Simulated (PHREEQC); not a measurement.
PHREEQC input (ion-association model, wateq4f.dat):

```
SOLUTION 1
  temp 25
  units mmol/kgw
  pH 7 charge
  Cl 15.4
  Ca 7.7
  F 0.83
  Na 0.83
  Si 0.00054
END
```

Output (species under 1e-12 mol/kgw left out):

```
Initial solution 1.

-----------------------------Solution composition------------------------------

	Elements           Molality       Moles

	Ca                7.700e-03   7.700e-03
	Cl                1.540e-02   1.540e-02
	F                 8.300e-04   8.300e-04
	Na                8.300e-04   8.300e-04
	Si                5.400e-07   5.400e-07

----------------------------Description of solution----------------------------

                                       pH  =   7.117      Charge balance
                                       pe  =   4.000
                        Activity of water  =   1.000
                 Ionic strength (mol/kgw)  =   2.387e-02
                       Mass of water (kg)  =   1.000e+00
                 Total alkalinity (eq/kg)  =  -7.457e-19
                       Temperature (°C)  =  25.00
                  Electrical balance (eq)  =   5.679e-19
 Percent error, 100*(Cat-|An|)/(Cat+|An|)  =   0.00
                               Iterations  =   4
                                  Total H  = 1.110124e+02
                                  Total O  = 5.550622e+01

----------------------------Distribution of species----------------------------

                                               Log       Log       Log    mole V
   Species          Molality    Activity  Molality  Activity     Gamma  cm³/mol

   OH-             1.528e-07   1.310e-07    -6.816    -6.883    -0.067     (0)
   H+              8.652e-08   7.639e-08    -7.063    -7.117    -0.054      0.00
   H2O             5.551e+01   9.996e-01     1.744    -0.000     0.000     18.07
Ca            7.700e-03
   Ca+2            7.670e-03   4.339e-03    -2.115    -2.363    -0.247     (0)
   CaF+            2.985e-05   2.591e-05    -4.525    -4.587    -0.062     (0)
   CaOH+           1.083e-08   9.422e-09    -7.965    -8.026    -0.060     (0)
Cl            1.540e-02
   Cl-             1.540e-02   1.321e-02    -1.812    -1.879    -0.067     (0)
F             8.300e-04
   F-              7.998e-04   6.856e-04    -3.097    -3.164    -0.067     (0)
   CaF+            2.985e-05   2.591e-05    -4.525    -4.587    -0.062     (0)
   NaF             2.811e-07   2.827e-07    -6.551    -6.549     0.002     (0)
   HF              7.811e-08   7.854e-08    -7.107    -7.105     0.002     (0)
   HF2-            2.410e-10   2.066e-10    -9.618    -9.685    -0.067     (0)
Na            8.300e-04
   Na+             8.297e-04   7.165e-04    -3.081    -3.145    -0.064     (0)
   NaF             2.811e-07   2.827e-07    -6.551    -6.549     0.002     (0)
Si            5.400e-07
   H4SiO4          5.388e-07   5.418e-07    -6.269    -6.266     0.002     (0)
   H3SiO4-         1.216e-09   1.046e-09    -8.915    -8.981    -0.066     (0)

------------------------------Saturation indices-------------------------------

  Phase               SI** log IAP   log K(298 K,   1 atm)

  Chalcedony       -2.71     -6.27   -3.55  SiO2
  Cristobalite     -2.68     -6.27   -3.59  SiO2
  Fluorite          1.91     -8.69  -10.60  CaF2
  H2(g)           -22.23    -25.38   -3.15  H2
  H2O(g)           -1.51     -0.00    1.51  H2O
  Halite           -6.61     -5.02    1.58  NaCl
  O2(g)           -38.72    -41.61   -2.89  O2
  Portlandite     -10.93     11.87   22.80  Ca(OH)2
  Quartz           -2.29     -6.27   -3.98  SiO2
  Silicagel        -3.25     -6.27   -3.02  SiO2
  SiO2(a)          -3.55     -6.27   -2.71  SiO2

**For a gas, SI = log10(fugacity). Fugacity = pressure * phi / 1 atm.
  For ideal gases, phi = 1.
```

This is a speciation only: nothing precipitates in the calculation. Saturation is exceeded, for instance for Fluorite; the values hold only as long as no solid forms. Complexes and solids missing from the database can't appear. SiF6-2 is the database's only silicon fluoride. Rows of some solids may be left out of the saturation table. The pe isn't typed and stays at its default of 4, so the indices of metals, sulfur and redox gases mean little.
